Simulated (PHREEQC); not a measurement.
PHREEQC input (ion-association model, wateq4f.dat):

```
SOLUTION_MASTER_SPECIES
  An  An-  0  An  62.0  # stands for a non-complexing anion
SOLUTION_SPECIES
  An- = An-
    -log_k 0
    -gamma 3.0 0
PHASES
  Fix_H+
    H+ = H+
    -log_k 0
SOLUTION 1
  temp 25
  units mmol/kgw
  pH 7 charge
  Cl 2.42
  Ba 0.32
  Mg 0.89
  Na 100
  An 100
END
SELECTED_OUTPUT 1
  -reset false
  -pH true
  -pe true
  -ionic_strength true
  -water true
  -totals Ba Cl Mg Na
  -molalities Hfo_wOH Hfo_wOH2+ Hfo_wO- Hfo_sOH Hfo_sOH2+ Hfo_sO- Hfo_wOMg+ Hfo_sOHBa+2 Hfo_wOBa+
  -saturation_indices Brucite Halite
USER_PUNCH 1
  -headings sigma psi
  10 PUNCH EDL("sigma", "Hfo"), EDL("psi", "Hfo")
PRINT
  -reset false
USE solution 1
SURFACE 1
  Hfo_wOH 0.00105618 600 0.47
  Hfo_sOH 2.64045e-05
EQUILIBRIUM_PHASES 1
  Fix_H+ -4 HAn 10
    -force_equality true
  O2(g) -0.68 10
END
# ... the last block is repeated for the other 12 points of pH, with NaOH or the acid as the point needs
```

Selected output (columns that matter, 13 of 13 rows; pH added in front):

```
pH	mu	Ba	Mg	Na	m_Hfo_wOH	m_Hfo_wOH2+	m_Hfo_wO-	m_Hfo_sOH	m_Hfo_sOH2+	m_Hfo_sO-	si_Brucite	si_Halite	sigma	psi
4	0.10422	0.00032	0.00089	0.1	0.00013715	0.00091857	4.6909e-07	3.4285e-06	2.2963e-05	1.1727e-08	-12.289	-5.4245	0.322	0.14576
4.67	0.10403	0.00031999	0.00089	0.1	0.00032224	0.00073069	3.2555e-06	8.0535e-06	1.8262e-05	8.1363e-08	-10.949	-5.4244	0.25514	0.13396
5.33	0.1039	0.00031995	0.00088999	0.1	0.00052258	0.00052159	1.1995e-05	1.3038e-05	1.3013e-05	2.9926e-07	-9.6284	-5.4243	0.17876	0.11599
6	0.10379	0.0003196	0.00088984	0.1	0.00067564	0.00035054	2.9833e-05	1.6635e-05	8.631e-06	7.3454e-07	-8.2884	-5.4242	0.11277	0.093169
6.67	0.10371	0.00031691	0.00088765	0.1	0.00076317	0.00023352	5.7138e-05	1.6884e-05	5.166e-06	1.2641e-06	-6.9494	-5.4241	0.064609	0.067101
7.33	0.10355	0.00030681	0.0008609	0.1	0.00078542	0.00014238	9.9254e-05	1.0124e-05	1.8353e-06	1.2794e-06	-5.6425	-5.424	0.033924	0.041507
8	0.10341	0.0002997	0.00071776	0.10033	0.00063658	4.6185e-05	0.000201	4.52e-06	3.2793e-07	1.4272e-06	-4.3814	-5.4225	0.019417	0.025399
8.67	0.10323	0.00029932	0.00052321	0.10074	0.00031477	6.1684e-06	0.00036797	2.8417e-06	5.5687e-08	3.3219e-06	-3.1788	-5.4206	0.014566	0.019392
9.33	0.10314	0.00030269	0.00040892	0.10099	0.00010124	4.9688e-07	0.00047253	1.7499e-06	8.5888e-09	8.1679e-06	-1.9671	-5.4194	0.01186	0.015918
10	0.1032	0.00030964	0.00036175	0.10118	2.5028e-05	2.8597e-08	0.00050181	8.1323e-07	9.2919e-10	1.6305e-05	-0.6865	-5.4187	0.010192	0.013731
10.67	0.10365	0.00031529	0.00034518	0.10171	5.7613e-06	1.5077e-09	0.00050434	2.5923e-07	6.7839e-11	2.2693e-05	0.6049	-5.4167	0.0088727	0.011962
11.33	0.10579	0.00031716	0.00034344	0.10399	1.4384e-06	9.3574e-11	0.00050656	7.1306e-08	4.6386e-12	2.5111e-05	1.8134	-5.4086	0.0064772	0.0086805
12	0.11615	0.00031627	0.00035274	0.1146	4.3497e-07	8.4088e-12	0.00051545	2.1684e-08	4.192e-13	2.5696e-05	2.852	-5.3735	0.00017156	0.00022047
```

Along this series the solution becomes supersaturated in solids that the run did not let form, among them Brucite.
